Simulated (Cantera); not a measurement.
# Reactions in the system H-N-O-V

Source: NASA polynomial tables (part measured, part estimated), evaluated in Cantera. Values are per mole of reaction as written; species without (g) are pure solids or liquids, kept so even where they would boil at 1 bar. VN, VO: taken at fixed stoichiometry.

N₂O(g) + V₂O₃ + 2 H₂(g) ⇌ 4 OH(g) + 2 VN

| T (K) | ΔH° (kJ) | ΔS° (J/K) | ΔG° (kJ) | log10 K |
|---|---|---|---|---|
| 300 | 860.3 | 229.9 | 791.3 | -137.77 |
| 1425 | 836.5 | 200.1 | 551.3 | -20.21 |
| 1450 | 835.8 | 199.7 | 546.3 | -19.68 |
| 1475 | 835.2 | 199.2 | 541.3 | -19.17 |
| 1500 | 834.5 | 198.8 | 536.3 | -18.68 |
| 1525 | 833.9 | 198.4 | 531.4 | -18.20 |
| 1550 | 833.2 | 197.9 | 526.4 | -17.74 |
| 1575 | 832.5 | 197.5 | 521.5 | -17.29 |
| 1600 | 831.8 | 197.1 | 516.5 | -16.86 |
| 1625 | 831.1 | 196.6 | 511.6 | -16.45 |
| 1650 | 830.4 | 196.2 | 506.7 | -16.04 |

2 OH(g) + 2 VO ⇌ H₂O(g) + V₂O₃

```json
[
 {"T (K)": "300", "ΔH° (kJ)": "-675.8", "ΔS° (J/K)": "-158.7", "ΔG° (kJ)": "-628.2", "log10 K": "109.37"},
 {"T (K)": "1425", "ΔH° (kJ)": "-679.8", "ΔS° (J/K)": "-165.3", "ΔG° (kJ)": "-444.2", "log10 K": "16.28"},
 {"T (K)": "1450", "ΔH° (kJ)": "-679.8", "ΔS° (J/K)": "-165.4", "ΔG° (kJ)": "-440.0", "log10 K": "15.85"},
 {"T (K)": "1475", "ΔH° (kJ)": "-679.9", "ΔS° (J/K)": "-165.4", "ΔG° (kJ)": "-435.9", "log10 K": "15.44"},
 {"T (K)": "1500", "ΔH° (kJ)": "-679.9", "ΔS° (J/K)": "-165.5", "ΔG° (kJ)": "-431.8", "log10 K": "15.04"},
 {"T (K)": "1525", "ΔH° (kJ)": "-680.0", "ΔS° (J/K)": "-165.5", "ΔG° (kJ)": "-427.6", "log10 K": "14.65"},
 {"T (K)": "1550", "ΔH° (kJ)": "-680.1", "ΔS° (J/K)": "-165.5", "ΔG° (kJ)": "-423.5", "log10 K": "14.27"},
 {"T (K)": "1575", "ΔH° (kJ)": "-680.1", "ΔS° (J/K)": "-165.6", "ΔG° (kJ)": "-419.4", "log10 K": "13.91"},
 {"T (K)": "1600", "ΔH° (kJ)": "-680.2", "ΔS° (J/K)": "-165.6", "ΔG° (kJ)": "-415.2", "log10 K": "13.56"},
 {"T (K)": "1625", "ΔH° (kJ)": "-680.2", "ΔS° (J/K)": "-165.6", "ΔG° (kJ)": "-411.1", "log10 K": "13.21"},
 {"T (K)": "1650", "ΔH° (kJ)": "-680.3", "ΔS° (J/K)": "-165.6", "ΔG° (kJ)": "-406.9", "log10 K": "12.88"}
]
```

NO(g) + V ⇌ O(g) + VN

| T (K) | ΔH° (kJ) | ΔS° (J/K) | ΔG° (kJ) | log10 K |
|---|---|---|---|---|
| 300 | -59.2 | -41.3 | -46.8 | 8.16 |
| 1425 | -48.0 | -26.3 | -10.5 | 0.39 |
| 1450 | -47.7 | -26.1 | -9.9 | 0.36 |
| 1475 | -47.5 | -26.0 | -9.2 | 0.33 |
| 1500 | -47.3 | -25.8 | -8.6 | 0.30 |
| 1525 | -47.0 | -25.6 | -7.9 | 0.27 |
| 1550 | -46.8 | -25.5 | -7.3 | 0.25 |
| 1575 | -46.6 | -25.3 | -6.6 | 0.22 |
| 1600 | -46.3 | -25.2 | -6.0 | 0.20 |
| 1625 | -46.1 | -25.1 | -5.4 | 0.17 |
| 1650 | -45.9 | -24.9 | -4.8 | 0.15 |
